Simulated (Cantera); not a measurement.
Cantera run:

```python
import numpy as np
import cantera as ct

gas_names = """
    NO N2
""".split()
cond_names = """
    Hg(cr) Hg(L) HgO(s)
""".split()


# ... load() reads the species with a 1 bar reference pressure and builds the phases ...
species = {s.name: s for s in load("nasa_gas.yaml", gas_names) + load("nasa_condensed.yaml", cond_names)}
# Each term lists the table entries of one substance; the one whose range holds T is used.
reactions = {
    '2 Hg + 2 NO(g) = 2 HgO + N2(g)':
        [(-2, ['Hg(cr)', 'Hg(L)']), (-2, ['NO']), (2, ['HgO(s)']), (1, ['N2'])],
}


def pick(names, T):
    return next(species[n] for n in names if species[n].thermo.min_temp <= T <= species[n].thermo.max_temp)


results = []
for label, terms in reactions.items():
    print(label)
    print("     T/K   dH/kJ  dS/(J/K)   dG/kJ   log10 K")
    for T in [300, 550, 575, 600, 625, 650, 675, 700, 725, 750, 775, 800]:
        used = [(nu, pick(names, T)) for nu, names in terms]
        dH = sum(nu * s.thermo.h(T) for nu, s in used) / 1e6
        dS = sum(nu * s.thermo.s(T) for nu, s in used) / 1e3
        dG = dH - T * dS / 1e3
        logK = -dG * 1e6 / (ct.gas_constant * T * np.log(10))
        results.append((label, T, dH, dS, dG, logK, [s.name for _, s in used]))
        print(f"{T:8g} {dH:8.1f} {dS:8.1f} {dG:8.1f} {logK:8.2f}")
```

It prints:

```
2 Hg + 2 NO(g) = 2 HgO + N2(g)
     T/K   dH/kJ  dS/(J/K)   dG/kJ   log10 K
     300   -364.1   -241.4   -291.7    50.79
     550   -361.1   -234.5   -232.1    22.04
     575   -360.6   -233.6   -226.2    20.55
     600   -360.0   -232.7   -220.4    19.19
     625   -359.5   -231.8   -214.6    17.93
     650   -358.9   -230.9   -208.8    16.78
     675   -358.3   -230.0   -203.0    15.71
     700   -357.7   -229.2   -197.3    14.72
     725   -357.1   -228.3   -191.6    13.80
     750   -356.5   -227.5   -185.9    12.95
     775   -355.8   -226.6   -180.2    12.15
     800   -355.2   -225.8   -174.5    11.40
```

Standard-state values (1 bar) from the NASA 1993 polynomials, evaluated with Cantera. Condensed species are held in their standard states even where they would react or evaporate.
